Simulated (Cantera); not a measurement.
Cantera run:

```python
import numpy as np
import cantera as ct

gas_names = """
    H HNO HNO2 HNO3 HO2 H2 H2O H2O2 N NH NH2 NH3 NH2OH NO NO2 NO3 N2 N2H2 N2H4 N2O O OH O2 O3 Si SiH
    SiH2 SiH3 SiH4 SiN SiO SiO2 Si2 Si2N Si3
""".split()
cond_names = """
    H2O(s) H2O(L) Si(cr) Si(L) SiO2(Lqz) SiO2(hqz) SiO2(L) Si2N2O(s) Si3N4(a)
""".split()


def load(file, names, dense=False):
    # The tables refer to 1 bar. Condensed volumes are neglected.
    table = {s.name: s for s in ct.Species.list_from_file(file)}
    out = []
    for n in names:
        d = dict(table[n].input_data)
        d["thermo"] = dict(d["thermo"], **{"reference-pressure": 1e5})
        if dense:
            d["equation-of-state"] = {"model": "constant-volume", "density": "1e6 g/cm^3"}
        out.append(ct.Species.from_dict(d))
    return out


gas = ct.Solution(thermo="ideal-gas", species=load("nasa_gas.yaml", gas_names))
cond = {s.name: ct.Solution(thermo="fixed-stoichiometry", species=[s], name=s.name)
        for s in load("nasa_condensed.yaml", cond_names, dense=True)}
atoms = {
    'Si3N4': {'Si': 3, 'N': 4},
    'N2O': {'N': 2, 'O': 1},
    'H2': {'H': 2},
}
top_T = {'Si2N2O(s)': 2100, 'Si3N4(a)': 2400}  # K; cautious upper limits of use, not melting points


def equilibrate(T, P, feed):
    n = {}
    for name, mol in feed.items():
        for a, k in atoms[name].items():
            n[a] = n.get(a, 0.0) + k * mol
    gas.TPX = T, P, n
    mass = sum(n.values()) * gas.mean_molecular_weight
    gas.equilibrate("TP")
    valid = [c for c in cond.values() if c.min_temp <= T <= top_T.get(c.name, c.max_temp)]
    mix = ct.Mixture([(gas, mass / gas.mean_molecular_weight)] + [(c, 0.0) for c in valid])
    mix.T, mix.P = T, P
    mix.equilibrate("TP", solver="vcs", rtol=1e-11, max_steps=5000)
    return mix


results = []
P = 100  # Pa
for T in [1350, 1425, 1500, 1575, 1650, 1725, 1800, 1875, 1950]:
    for m in [0.14, 0.19, 0.24, 0.32, 0.41, 0.53, 0.69, 0.89, 1.2, 1.5, 1.9, 2.5]:
        feed = {'Si3N4': 1, 'N2O': m, 'H2': 190}  # mol
        mix = equilibrate(T, P, feed)
        results.append((T, P, feed, dict(zip(mix.species_names, mix.species_moles))))

for T, P, feed, n in results:
    print(f"{T:7g} {feed['N2O']:10.4g}  " + (" + ".join(c for c in cond_names if n.get(c, 0) > 1e-12) or "gas only"))
```

Output:

```
   1350       0.14  Si(cr) + Si2N2O(s) + Si3N4(a)
   1350       0.19  Si(cr) + Si2N2O(s) + Si3N4(a)
   1350       0.24  Si(cr) + Si2N2O(s) + Si3N4(a)
   1350       0.32  Si2N2O(s) + Si3N4(a)
   1350       0.41  Si2N2O(s) + Si3N4(a)
   1350       0.53  Si2N2O(s) + Si3N4(a)
   1350       0.69  Si2N2O(s) + Si3N4(a)
   1350       0.89  Si2N2O(s) + Si3N4(a)
   1350        1.2  Si2N2O(s) + Si3N4(a)
   1350        1.5  Si2N2O(s) + Si3N4(a)
   1350        1.9  SiO2(hqz) + Si2N2O(s)
   1350        2.5  SiO2(hqz) + Si2N2O(s)
   1425       0.14  Si(cr) + Si2N2O(s) + Si3N4(a)
   1425       0.19  Si(cr) + Si2N2O(s) + Si3N4(a)
   1425       0.24  Si(cr) + Si2N2O(s) + Si3N4(a)
   1425       0.32  Si(cr) + Si2N2O(s) + Si3N4(a)
   1425       0.41  Si(cr) + Si2N2O(s) + Si3N4(a)
   1425       0.53  Si(cr) + Si2N2O(s) + Si3N4(a)
   1425       0.69  Si(cr) + Si2N2O(s) + Si3N4(a)
   1425       0.89  Si(cr) + Si2N2O(s) + Si3N4(a)
   1425        1.2  Si(cr) + Si2N2O(s) + Si3N4(a)
   1425        1.5  Si2N2O(s) + Si3N4(a)
   1425        1.9  Si2N2O(s)
   1425        2.5  SiO2(hqz) + Si2N2O(s)
   1500       0.14  Si(cr)
   1500       0.19  Si(cr)
   1500       0.24  Si(cr)
   1500       0.32  Si(cr)
   1500       0.41  Si(cr)
   1500       0.53  Si(cr)
   1500       0.69  Si(cr) + Si2N2O(s)
   1500       0.89  Si(cr) + Si2N2O(s)
   1500        1.2  Si(cr) + Si2N2O(s)
   1500        1.5  Si(cr) + Si2N2O(s)
   1500        1.9  Si2N2O(s)
   1500        2.5  Si2N2O(s)
   1575       0.14  Si(cr)
   1575       0.19  Si(cr)
   1575       0.24  Si(cr)
   1575       0.32  Si(cr)
   1575       0.41  Si(cr)
   1575       0.53  Si(cr)
   1575       0.69  Si(cr)
   1575       0.89  Si(cr)
   1575        1.2  Si(cr)
   1575        1.5  Si(cr)
   1575        1.9  Si(cr)
   1575        2.5  Si(cr)
   1650       0.14  Si(cr)
   1650       0.19  Si(cr)
   1650       0.24  Si(cr)
   1650       0.32  Si(cr)
   1650       0.41  Si(cr)
   1650       0.53  Si(cr)
   1650       0.69  Si(cr)
   1650       0.89  Si(cr)
   1650        1.2  Si(cr)
   1650        1.5  Si(cr)
   1650        1.9  Si(cr)
   1650        2.5  Si(cr)
   1725       0.14  Si(L)
   1725       0.19  Si(L)
   1725       0.24  Si(L)
   1725       0.32  Si(L)
   1725       0.41  Si(L)
   1725       0.53  Si(L)
   1725       0.69  Si(L)
   1725       0.89  Si(L)
   1725        1.2  Si(L)
   1725        1.5  Si(L)
   1725        1.9  Si(L)
   1725        2.5  Si(L)
   1800       0.14  Si(L)
   1800       0.19  Si(L)
   1800       0.24  Si(L)
   1800       0.32  Si(L)
   1800       0.41  Si(L)
   1800       0.53  Si(L)
   1800       0.69  Si(L)
   1800       0.89  Si(L)
   1800        1.2  Si(L)
   1800        1.5  Si(L)
   1800        1.9  Si(L)
   1800        2.5  gas only
   1875       0.14  Si(L)
   1875       0.19  Si(L)
   1875       0.24  Si(L)
   1875       0.32  Si(L)
   1875       0.41  Si(L)
   1875       0.53  Si(L)
   1875       0.69  Si(L)
   1875       0.89  Si(L)
   1875        1.2  gas only
   1875        1.5  gas only
   1875        1.9  gas only
   1875        2.5  gas only
   1950       0.14  gas only
   1950       0.19  gas only
   1950       0.24  gas only
   1950       0.32  gas only
   1950       0.41  gas only
   1950       0.53  gas only
   1950       0.69  gas only
   1950       0.89  gas only
   1950        1.2  gas only
   1950        1.5  gas only
   1950        1.9  gas only
   1950        2.5  gas only
```

Method: chemical equilibrium by Gibbs-energy minimisation in Cantera with the NASA 1993 tables (ideal gas, pure condensed phases). Mutual solubility and eutectic melting of coexisting phases are not modelled. The tables hold silica as quartz up to 1696 K and as liquid above; real silica turns to tridymite and cristobalite and melts near 1996 K.
